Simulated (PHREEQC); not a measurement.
Part of a PHREEQC output (ion-association model, phreeqc.dat) (species under 1e-09 mol/kgw left out):

```
Initial solution 1.

-----------------------------Solution composition------------------------------

	Elements           Molality       Moles

	Cl                9.400e-05   9.400e-05
	Cu(2)             9.800e-04   9.800e-04
	Na                2.200e-04   2.200e-04
	S(6)              1.090e-03   1.090e-03

----------------------------Description of solution----------------------------

                                       pH  =   4.171      Charge balance
                                       pe  =   4.000
    Specific Conductance (µS/cm,  85°C)  = 701
                        Density (g/cm³)  =   0.96878
                               Volume (L)  =   1.03240
                        Activity of water  =   1.000
                 Ionic strength (mol/kgw)  =   3.781e-03
                       Mass of water (kg)  =   1.000e+00
                 Total alkalinity (eq/kg)  =  -9.400e-05
                       Temperature (°C)  =  85.00
                  Electrical balance (eq)  =   8.064e-14
 Percent error, 100*(Cat-|An|)/(Cat+|An|)  =   0.00
                               Iterations  =   8
                                  Total H  = 1.110125e+02
                                  Total O  = 5.551058e+01

----------------------------Distribution of species----------------------------

                                               Log       Log       Log    mole V
   Species          Molality    Activity  Molality  Activity     Gamma  cm³/mol

   H+              7.227e-05   6.745e-05    -4.141    -4.171    -0.030      0.00
   OH-             5.124e-09   4.747e-09    -8.290    -8.324    -0.033     -4.86
   H2O             5.551e+01   1.000e+00     1.744    -0.000     0.000     18.60
Cl            9.400e-05
   Cl-             9.218e-05   8.544e-05    -4.035    -4.068    -0.033     17.15
   CuCl+           1.817e-06   1.684e-06    -5.741    -5.774    -0.033     -7.65
Cu(2)         9.800e-04
   Cu+2            8.491e-04   6.348e-04    -3.071    -3.197    -0.126    -28.46
   CuSO4           1.275e-04   1.276e-04    -3.895    -3.894     0.000     17.11
   CuCl+           1.817e-06   1.684e-06    -5.741    -5.774    -0.033     -7.65
   Cu2(OH)2+2      7.469e-07   5.520e-07    -6.127    -6.258    -0.131     (0)
   CuOH+           1.015e-07   9.410e-08    -6.994    -7.026    -0.033     (0)
   Cu(OH)2         2.912e-09   2.914e-09    -8.536    -8.535     0.000     (0)
Na            2.200e-04
   Na+             2.190e-04   2.032e-04    -3.660    -3.692    -0.032      0.19
   NaSO4-          1.049e-06   9.745e-07    -5.979    -6.011    -0.032      8.57
S(6)          1.090e-03
   SO4-2           9.381e-04   6.972e-04    -3.028    -3.157    -0.129     14.71
   CuSO4           1.275e-04   1.276e-04    -3.895    -3.894     0.000     17.11
   HSO4-           2.334e-05   2.164e-05    -4.632    -4.665    -0.033     41.22
   NaSO4-          1.049e-06   9.745e-07    -5.979    -6.011    -0.032      8.57

------------------------------Saturation indices-------------------------------

  Phase               SI** log IAP   log K(358 K,   1 atm)

  H2(g)           -16.59    -19.71   -3.12  H2
  H2O(g)           -0.25     -0.00    0.25  H2O
  Halite           -9.37     -7.76    1.61  NaCl
  O2(g)           -33.73    -36.84   -3.11  O2

**For a gas, SI = log10(fugacity). Fugacity = pressure * phi / 1 atm.
  For ideal gases, phi = 1.
```

**Question.** What share of the S does its main species hold, and what mean charge does dissolved S carry?

**Answer.** SO4-2 holds 86 % of the S; over all its species the charge per S is -1.74.

This is a speciation only: nothing precipitates in the calculation. Species that the database lacks are ignored. At this temperature some constants are extrapolated from 25 °C, and those without enthalpy data are left unchanged. Rows of some solids may be left out of the saturation table. The pe isn't typed and stays at its default of 4, so the indices of metals, sulfur and redox gases mean little. Solids whose constants lack an enthalpy keep their 25 °C log K in the table.
